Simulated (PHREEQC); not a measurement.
Part of a PHREEQC output (ion-association model, phreeqc.dat) (species under 1e-09 mol/kgw left out):

```
Initial solution 1.

-----------------------------Solution composition------------------------------

	Elements           Molality       Moles

	Al                2.009e-04   2.009e-04
	B                 5.726e-06   5.726e-06
	Ca                1.130e-02   1.130e-02
	Cl                1.729e-02   1.729e-02
	Fe(3)             5.676e-05   5.676e-05
	K                 1.026e-03   1.026e-03
	Li                5.015e-05   5.015e-05
	Mg                2.258e-03   2.258e-03
	Na                2.044e-02   2.044e-02
	S(6)              1.697e-02   1.697e-02
	Sr                8.571e-06   8.571e-06
	Zn                5.660e-06   5.660e-06

----------------------------Description of solution----------------------------

                                       pH  =   2.970
                                       pe  =  12.600
    Specific Conductance (µS/cm,  25°C)  = 4678
                        Density (g/cm³)  =   0.99994
                               Volume (L)  =   1.00333
                        Activity of water  =   0.999
                 Ionic strength (mol/kgw)  =   6.304e-02
                       Mass of water (kg)  =   1.000e+00
                 Total alkalinity (eq/kg)  =  -2.044e-03
                       Temperature (°C)  =  25.00
                  Electrical balance (eq)  =   1.464e-04
 Percent error, 100*(Cat-|An|)/(Cat+|An|)  =   0.18
                               Iterations  =   9
                                  Total H  = 1.110144e+02
                                  Total O  = 5.557412e+01

----------------------------Distribution of species----------------------------

                                               Log       Log       Log    mole V
   Species          Molality    Activity  Molality  Activity     Gamma  cm³/mol

   H+              1.269e-03   1.072e-03    -2.897    -2.970    -0.073      0.00
   H2O             5.551e+01   9.989e-01     1.744    -0.000     0.000     18.07
Al            2.009e-04
   AlSO4+          1.442e-04   1.163e-04    -3.841    -3.935    -0.093     (0)
   Al+3            3.375e-05   7.360e-06    -4.472    -5.133    -0.661    -41.29
   Al(SO4)2-       2.278e-05   1.837e-05    -4.643    -4.736    -0.093     (0)
   AlOH+2          1.541e-07   6.815e-08    -6.812    -7.167    -0.354    -27.22
   AlHSO4+2        2.595e-08   1.105e-08    -7.586    -7.957    -0.371     (0)
B             5.726e-06
   H3BO3           5.726e-06   5.810e-06    -5.242    -5.236     0.006     39.23
Ca            1.130e-02
   Ca+2            8.116e-03   3.607e-03    -2.091    -2.443    -0.352    -17.56
   CaSO4           3.158e-03   3.204e-03    -2.501    -2.494     0.006      7.50
   CaHSO4+         2.794e-05   2.257e-05    -4.554    -4.647    -0.093     (0)
Cl            1.729e-02
   Cl-             1.729e-02   1.381e-02    -1.762    -1.860    -0.097     18.28
   FeCl+2          5.624e-07   2.440e-07    -6.250    -6.613    -0.363     (0)
   ZnCl+           7.261e-08   5.817e-08    -7.139    -7.235    -0.096    -13.98
   FeCl2+          1.855e-08   1.506e-08    -7.732    -7.822    -0.091     (0)
Fe(3)         5.676e-05
   FeSO4+          3.948e-05   3.204e-05    -4.404    -4.494    -0.091     (0)
   FeOH+2          8.115e-06   3.520e-06    -5.091    -5.453    -0.363     (0)
   Fe(SO4)2-       4.335e-06   3.502e-06    -5.363    -5.456    -0.093     (0)
   Fe+3            2.683e-06   5.849e-07    -5.571    -6.233    -0.661     (0)
   Fe(OH)2+        1.333e-06   1.087e-06    -5.875    -5.964    -0.089     (0)
   FeCl+2          5.624e-07   2.440e-07    -6.250    -6.613    -0.363     (0)
   FeHSO4+2        2.159e-07   9.194e-08    -6.666    -7.037    -0.371     (0)
   FeCl2+          1.855e-08   1.506e-08    -7.732    -7.822    -0.091     (0)
   Fe2(OH)2+4      1.015e-08   3.336e-10    -7.993    -9.477    -1.483     (0)
K             1.026e-03
   K+              9.915e-04   7.904e-04    -3.004    -3.102    -0.098      9.19
   KSO4-           3.403e-05   2.775e-05    -4.468    -4.557    -0.089     34.31
Li            5.015e-05
   Li+             4.907e-05   4.028e-05    -4.309    -4.395    -0.086     -1.20
   LiSO4-          1.082e-06   8.785e-07    -5.966    -6.056    -0.091     (0)
Mg            2.258e-03
   Mg+2            1.478e-03   6.759e-04    -2.830    -3.170    -0.340    -21.26
   MgSO4           7.802e-04   7.916e-04    -3.108    -3.101     0.006      5.84
Na            2.044e-02
   Na+             1.995e-02   1.619e-02    -1.700    -1.791    -0.091     -1.18
   NaSO4-          4.971e-04   4.054e-04    -3.304    -3.392    -0.089     15.70
S(6)          1.697e-02
   SO4-2           1.158e-02   4.996e-03    -1.936    -2.301    -0.365     15.34
   CaSO4           3.158e-03   3.204e-03    -2.501    -2.494     0.006      7.50
   MgSO4           7.802e-04   7.916e-04    -3.108    -3.101     0.006      5.84
   HSO4-           6.443e-04   5.205e-04    -3.191    -3.284    -0.093     40.48
   NaSO4-          4.971e-04   4.054e-04    -3.304    -3.392    -0.089     15.70
   AlSO4+          1.442e-04   1.163e-04    -3.841    -3.935    -0.093     (0)
   FeSO4+          3.948e-05   3.204e-05    -4.404    -4.494    -0.091     (0)
   KSO4-           3.403e-05   2.775e-05    -4.468    -4.557    -0.089     34.31
   CaHSO4+         2.794e-05   2.257e-05    -4.554    -4.647    -0.093     (0)
   Al(SO4)2-       2.278e-05   1.837e-05    -4.643    -4.736    -0.093     (0)
   Fe(SO4)2-       4.335e-06   3.502e-06    -5.363    -5.456    -0.093     (0)
   SrSO4           2.574e-06   2.612e-06    -5.589    -5.583     0.006     24.24
   ZnSO4           1.806e-06   1.832e-06    -5.743    -5.737     0.006     21.71
   LiSO4-          1.082e-06   8.785e-07    -5.966    -6.056    -0.091     (0)
   FeHSO4+2        2.159e-07   9.194e-08    -6.666    -7.037    -0.371     (0)
   Zn(SO4)2-2      1.748e-07   7.440e-08    -6.758    -7.128    -0.371    -11.85
   AlHSO4+2        2.595e-08   1.105e-08    -7.586    -7.957    -0.371     (0)
Sr            8.571e-06
   Sr+2            5.997e-06   2.681e-06    -5.222    -5.572    -0.350    -17.24
   SrSO4           2.574e-06   2.612e-06    -5.589    -5.583     0.006     24.24
Zn            5.660e-06
   Zn+2            3.606e-06   1.564e-06    -5.443    -5.806    -0.363    -24.80
   ZnSO4           1.806e-06   1.832e-06    -5.743    -5.737     0.006     21.71
   Zn(SO4)2-2      1.748e-07   7.440e-08    -6.758    -7.128    -0.371    -11.85
   ZnCl+           7.261e-08   5.817e-08    -7.139    -7.235    -0.096    -13.98

------------------------------Saturation indices-------------------------------

  Phase               SI** log IAP   log K(298 K,   1 atm)

  Al(OH)3(a)       -7.02      3.78   10.80  Al(OH)3
  Alunite          -3.89     -5.29   -1.40  KAl3(SO4)2(OH)6
  Celestite        -1.22     -7.87   -6.66  SrSO4
  Fe(OH)3(a)       -2.22      2.68    4.89  Fe(OH)3
  Gibbsite         -4.33      3.78    8.11  Al(OH)3
  Goethite          3.68      2.68   -1.00  FeOOH
  Gypsum           -0.16     -4.75   -4.58  CaSO4:2H2O
  H2(g)           -31.19    -34.29   -3.10  H2
  H2O(g)           -1.50     -0.00    1.50  H2O
  Halite           -5.22     -3.65    1.57  NaCl
  Hematite          9.36      5.35   -4.01  Fe2O3
  Jarosite-K        0.62     -8.59   -9.21  KFe3(SO4)2(OH)6
  O2(g)           -20.91    -23.80   -2.89  O2
  Sylvite          -5.86     -4.96    0.90  KCl
  Zn(OH)2(e)      -11.37      0.13   11.50  Zn(OH)2

**For a gas, SI = log10(fugacity). Fugacity = pressure * phi / 1 atm.
  For ideal gases, phi = 1.
```

Question: What share of the Fe does its main species hold, and what mean charge does dissolved Fe carry?

Answer: FeSO4+ holds 70 % of the Fe; over all its species the charge per Fe is 1.10.

Precipitation was switched off in this run. Saturation is exceeded, for instance for Jarosite-K, Hematite (slow to form); the values hold only as long as no solid forms. Rows of some solids may be left out of the saturation table.
